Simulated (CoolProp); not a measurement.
The fluid at 559.09 K and 0.0916 MPa flows at 6.6 m/s in a round tube of 2 mm bore and 0.25 µm roughness, fully developed (64/Re and Nu = 3.66 if laminar; Colebrook and Gnielinski if turbulent). The same conditions are run with several fluids, on thermodynamics alone (safety and materials aside).

Values from CoolProp's reference Helmholtz-energy equation of state of each fluid (n-dodecane: Lemmon 2004; isobutane: Bücker 2006; n-hexane: Thol 2019).

```csv
fluid,Reynolds number,Darcy friction factor,pressure drop (Pa/m),heat-transfer coefficient (W/(m² K)),mass flow (kg/h)
n-dodecane,5360,0.0368,1400,277,(withheld)
isobutane,(withheld),0.0569,(withheld),96.8,0.0857
n-hexane,1940,0.0330,614,79.1,0.128
```

Task: What belongs in the gaps?

Result: 
- n-dodecane, mass flow (kg/h): 0.261
- isobutane, Reynolds number: 1120
- isobutane, pressure drop (Pa/m): 712

Transport values come from each fluid's own correlations.
